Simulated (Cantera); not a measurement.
**Adiabatic ignition**

An adiabatic, constant-volume homogeneous reactor starts with 2.12 % C2H4, 20.5 % O2, 77.1 % N2, 0.296 % CO2, at 1523 K and 180000 Pa.

Cantera simulation using GRI-Mech 3.0 (53 species, 325 reactions); the numbers are that mechanism's predictions, not measurements. GRI-Mech 3.0 was tuned for natural gas; its chemistry of ethylene as a main component is partial and can be far from experiment.

| t (s) | T (K) | P (bar) | x C2H4 | x O2 | x CH3 | x CH2CO | x H2O2 |
|---|---|---|---|---|---|---|---|
| 3.00e-6 | 1523 | 1.80 | 0.0212 | 0.205 | 1.07e-8 | 1.25e-8 | <1e-12 |
| 8.23e-6 | 1523 | 1.80 | 0.0212 | 0.205 | 4.14e-7 | 4.76e-7 | 2.11e-11 |
| 2.26e-5 | 1583 | 1.88 | 0.0151 | 0.196 | 0.000568 | 0.00210 | 3.25e-5 |
| 6.20e-5 | 2215 | 2.66 | <1e-12 | 0.137 | <1e-12 | <1e-12 | 1.80e-7 |
| 0.000170 | 2382 | 2.83 | <1e-12 | 0.139 | <1e-12 | <1e-12 | 1.24e-7 |
| 0.000468 | 2412 | 2.86 | <1e-12 | 0.140 | <1e-12 | <1e-12 | 1.44e-7 |
| 0.00128 | 2411 | 2.86 | <1e-12 | 0.139 | <1e-12 | <1e-12 | 1.44e-7 |
| 0.00352 | 2407 | 2.85 | <1e-12 | 0.138 | <1e-12 | <1e-12 | 1.42e-7 |
| 0.00967 | 2398 | 2.84 | <1e-12 | 0.137 | <1e-12 | <1e-12 | 1.39e-7 |
| 0.0265 | 2386 | 2.83 | <1e-12 | 0.134 | <1e-12 | <1e-12 | 1.34e-7 |
| 0.0729 | 2379 | 2.82 | <1e-12 | 0.133 | <1e-12 | <1e-12 | 1.31e-7 |
| 0.200 | 2378 | 2.82 | <1e-12 | 0.133 | <1e-12 | <1e-12 | 1.31e-7 |
x: mole fraction; the columns are a selection and need not sum to one.

- time of steepest temperature rise = 26.6 µs
- temperature at 0.200 s = 2378 K
- equilibrium temperature = 2378 K
- x(C2H4) at 0.200 s = <1e-12 (gas-phase equilibrium <1e-12)
- x(O2) at 0.200 s = 0.133 (gas-phase equilibrium 0.133)
- x(CH3) at 0.200 s = <1e-12 (gas-phase equilibrium <1e-12)
